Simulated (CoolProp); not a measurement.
A single-stage vapour-compression cycle with the fluid: evaporating at 285.15 K (dew point), condensing at 319.15 K (bubble point), superheat 0 K, subcooling 8 K, compressor efficiency 0.9, no pressure losses. The same conditions are run with several fluids, on thermodynamics alone (safety and materials aside).

Model: reference Helmholtz-energy equation of state of each fluid (isohexane: Lemmon 2006; R404A: Lemmon 2003; acetone: Lemmon 2006; hydrogen sulfide: Lemmon 2006; C3F8 (R218): Lemmon 2006; R236EA: Rui 2013), in CoolProp. Blends and air are pseudo-pure fits.

Task: Rank isohexane, R404A, acetone, hydrogen sulfide, C3F8 (R218), R236EA by cooling COP, highest first.

Result: acetone (7.17), isohexane (7.02), R236EA (6.81), hydrogen sulfide (6.49), R404A (6.08), C3F8 (R218) (5.71)

```json
[
 {"fluid": "isohexane", "pressure ratio": "3.93", "discharge temperature (K)": "319.2", "refrigerating effect (kJ/kg)": "297", "volumetric capacity (kJ/m³)": "175"},
 {"fluid": "R404A", "pressure ratio": "2.44", "discharge temperature (K)": "325.4", "refrigerating effect (kJ/kg)": "115", "volumetric capacity (kJ/m³)": "5090"},
 {"fluid": "acetone", "pressure ratio": "4.17", "discharge temperature (K)": "339.1", "refrigerating effect (kJ/kg)": "491", "volumetric capacity (kJ/m³)": "209"},
 {"fluid": "hydrogen sulfide", "pressure ratio": "2.26", "discharge temperature (K)": "356.4", "refrigerating effect (kJ/kg)": "383", "volumetric capacity (kJ/m³)": "9310"},
 {"fluid": "C3F8 (R218)", "pressure ratio": "2.45", "discharge temperature (K)": "319.1", "refrigerating effect (kJ/kg)": "53.4", "volumetric capacity (kJ/m³)": "3100"},
 {"fluid": "R236EA", "pressure ratio": "3.17", "discharge temperature (K)": "319.1", "refrigerating effect (kJ/kg)": "130", "volumetric capacity (kJ/m³)": "1120"}
]
```

The compression ends wet for: isohexane; C3F8 (R218); R236EA.
